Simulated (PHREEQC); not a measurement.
**Acid mine or pickling water: speciation**

Model water analysis in mmol/kgw, 25 °C, pH 2.12, pe 8.9:

| constituent | mmol/kgw |
|---|---|
| Na | 20.6 |
| K | 3.08 |
| Ca | 15.2 |
| Mg | 3.28 |
| Cl | 6.86 |
| S(6) | 34.8 |
| Si | 0.617 |
| Cu(2) | 0.11 |
| Zn | 0.648 |
| F | 0.3 |

Na is adjusted to close the charge balance.
Valence states are taken as typed.

Computed with PHREEQC (ion-association model, wateq4f.dat).

### Question
Give the saturation index SI = log(IAP/K) of SiO2(a) (SiO2), Chalcanthite (CuSO4:5H2O), before anything precipitates. Which could form?

### Answer
SiO2(a) -0.49; Chalcanthite -4.04. All of them are undersaturated. (pH 2.12.)

SiF6-2 is the database's only silicon fluoride.

A positive SI says that a solid can form, not how fast.
